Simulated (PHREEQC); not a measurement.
PHREEQC input (ion-association model, phreeqc.dat):

```
SOLUTION 1
  temp 74
  units mol/kgw
  pH 7 charge
  F 0.223965
  K 0.000165
  Si 0.0365
  N(-3) 0.073
END
```

Output:

```
Initial solution 1.

-----------------------------Solution composition------------------------------

	Elements           Molality       Moles

	F                 2.240e-01   2.240e-01
	K                 1.650e-04   1.650e-04
	N(-3)             7.300e-02   7.300e-02
	Si                3.650e-02   3.650e-02

----------------------------Description of solution----------------------------

                                       pH  =   3.071      Charge balance
                                       pe  =   4.000
    Specific Conductance (µS/cm,  74°C)  = 11395
                        Density (g/cm³)  =   0.97903
                               Volume (L)  =   1.02827
                        Activity of water  =   0.998
                 Ionic strength (mol/kgw)  =   1.093e-01
                       Mass of water (kg)  =   1.000e+00
                 Total alkalinity (eq/kg)  =  -1.508e-01
                       Temperature (°C)  =  74.00
                  Electrical balance (eq)  =   2.278e-10
 Percent error, 100*(Cat-|An|)/(Cat+|An|)  =   0.00
                               Iterations  =  13
                                  Total H  = 1.113203e+02
                                  Total O  = 5.551175e+01

----------------------------Distribution of species----------------------------

                                               Log       Log       Log    mole V
   Species          Molality    Activity  Molality  Activity     Gamma  cm³/mol

   H+              1.053e-03   8.499e-04    -2.978    -3.071    -0.093      0.00
   OH-             3.130e-10   2.299e-10    -9.504    -9.638    -0.134     -3.82
   H2O             5.551e+01   9.979e-01     1.744    -0.001     0.000     18.47
F             2.240e-01
   SiF6-2          3.512e-02   1.167e-02    -1.454    -1.933    -0.478     44.10
   HF              9.128e-03   9.361e-03    -2.040    -2.029     0.011     13.81
   F-              3.832e-03   2.815e-03    -2.417    -2.551    -0.134     -1.92
   HF2-            1.515e-04   1.145e-04    -3.820    -3.941    -0.121     22.86
H(0)          6.560e-18
   H2              3.280e-18   3.364e-18   -17.484   -17.473     0.011     28.58
K             1.650e-04
   K+              1.650e-04   1.217e-04    -3.783    -3.915    -0.132     10.21
N(-3)         7.300e-02
   NH4+            7.300e-02   5.220e-02    -1.137    -1.282    -0.146     18.35
   NH3             6.540e-07   6.707e-07    -6.184    -6.173     0.011     24.53
O(0)          0.000e+00
   O2              0.000e+00   0.000e+00   -43.865   -43.854     0.011     32.95
Si            3.650e-02
   SiF6-2          3.512e-02   1.167e-02    -1.454    -1.933    -0.478     44.10
   H4SiO4          1.383e-03   1.418e-03    -2.859    -2.848     0.011     49.56
   H3SiO4-         1.178e-09   8.757e-10    -8.929    -9.058    -0.129     28.02
   H2SiO4-2        2.233e-18   7.654e-19   -17.651   -18.116    -0.465     (0)

------------------------------Saturation indices-------------------------------

  Phase               SI** log IAP   log K(347 K,   1 atm)

  Chalcedony        0.22     -2.85   -3.06  SiO2
  H2(g)           -14.34    -17.47   -3.13  H2
  H2O(g)           -0.44     -0.00    0.44  H2O
  NH3(g)           -7.12     -6.17    0.94  NH3
  O2(g)           -40.76    -43.85   -3.10  O2
  Quartz            0.51     -2.85   -3.36  SiO2
  SiO2(a)          -0.48     -2.85   -2.37  SiO2

**For a gas, SI = log10(fugacity). Fugacity = pressure * phi / 1 atm.
  For ideal gases, phi = 1.
```

Precipitation was switched off in this run. Examples of supersaturated solids here: Quartz (slow to form), Chalcedony (slow to form). Others may be too. Complexes and solids missing from the database can't appear. Away from 25 °C the constants follow the database's enthalpies or fits; those with neither stay at their 25 °C values. SiF6-2 is the database's only silicon fluoride. Rows of some solids may be left out of the saturation table. The pe isn't typed and stays at its default of 4, so the indices of metals, sulfur and redox gases mean little. The printed conductance leaves out ions that have no diffusion coefficient in the database. Solids whose constants lack an enthalpy keep their 25 °C log K in the table.
